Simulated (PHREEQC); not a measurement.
A made-up water analysis in mg/kgw, 10 °C, pH 7.57:

```
constituent         mg/kgw
------------------  ------
Na                    6920
K                     1000
Ca                    22.6
Mg                     114
Cl                   10300
S(6) as SO4           1790
Alkalinity as HCO3    23.4
Sr                     104
Br                    11.2
B                     16.4
```

Valence states are taken as typed.

The numbers come from PHREEQC with the Pitzer model, pitzer.dat.

This is a speciation only: nothing precipitates in the calculation.

Problem. Predict the activity of water.

Solution. activity of water 0.990.

Problem. In which forms is C present?

Solution. HCO3- 94 %, CO2 5.1 % of the C.

The solution is supersaturated, for example in Celestite, so a real one may precipitate; this is no full list. At this temperature some constants are extrapolated from 25 °C, and those without enthalpy data are left unchanged.
